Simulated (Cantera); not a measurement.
A perfectly stirred reactor is fed with C₂H₄ : O₂ : N₂ = 1 : 5.26 : 19.8 (molar parts), equivalence ratio 0.57, at 1500 Torr; it is adiabatic with a 300 K inlet, and is followed from long to short residence time, starting on the burning branch (τ in s: 0.024, 0.011, 0.0051, 0.0024, 0.0011, 0.00051, 0.00023, 0.00011, 5e-05).

Model: GRI-Mech 3.0 (53 species, 325 reactions), integrated in Cantera. GRI-Mech 3.0 was tuned for natural gas; its chemistry of ethylene as a main component is partial and can be far from experiment.

Problem. What does this change do: N2 19.8 to 27 parts?

Solution. 
```json
[
 {"quantity": "blow-out, bracketed by the residence times tried", "before": "burning at 0.230 ms, out at 0.110 ms", "after": "burning at 1.10 ms, out at 0.510 ms"},
 {"quantity": "x(C₂H₄) at τ = 24.0 ms", "before": "1.21e-5", "after": "2.90e-5"},
 {"quantity": "x(O₂) at τ = 24.0 ms", "before": "0.0868", "after": "0.0685"},
 {"quantity": "x(CO₂) at τ = 24.0 ms", "before": "0.0758", "after": "0.0589"},
 {"quantity": "x(NO) at τ = 24.0 ms", "before": "1.60e-5", "after": "2.52e-6"},
 {"quantity": "x(CH₂) at τ = 24.0 ms", "before": "2.71e-8", "after": "2.22e-8"},
 {"quantity": "x(C₂H₄) at τ = 1.10 ms", "before": "7.33e-5", "after": "0.000242"},
 {"quantity": "x(O₂) at τ = 1.10 ms", "before": "0.0887", "after": "0.0738"},
 {"quantity": "x(CO₂) at τ = 1.10 ms", "before": "0.0703", "after": "0.0485"},
 {"quantity": "x(NO) at τ = 1.10 ms", "before": "7.76e-6", "after": "6.76e-7"},
 {"quantity": "x(CH₂) at τ = 1.10 ms", "before": "5.02e-7", "after": "4.93e-7"}
]
```

Problem. What does this change do: 0.89 parts CO2 added?

Solution. 
| quantity | before | after |
|---|---|---|
| blow-out, bracketed by the residence times tried | burning at 0.230 ms, out at 0.110 ms | burning at 0.230 ms, out at 0.110 ms |
| x(C₂H₄) at τ = 24.0 ms | 1.21e-5 | 1.49e-5 |
| x(O₂) at τ = 24.0 ms | 0.0868 | 0.0841 |
| x(CO₂) at τ = 24.0 ms | 0.0758 | 0.106 |
| x(NO) at τ = 24.0 ms | 1.60e-5 | 1.01e-5 |
| x(CH₂) at τ = 24.0 ms | 2.71e-8 | 2.49e-8 |
| x(C₂H₄) at τ = 1.10 ms | 7.33e-5 | 9.23e-5 |
| x(O₂) at τ = 1.10 ms | 0.0887 | 0.0867 |
| x(CO₂) at τ = 1.10 ms | 0.0703 | 0.0994 |
| x(NO) at τ = 1.10 ms | 7.76e-6 | 4.64e-6 |
| x(CH₂) at τ = 1.10 ms | 5.02e-7 | 4.88e-7 |
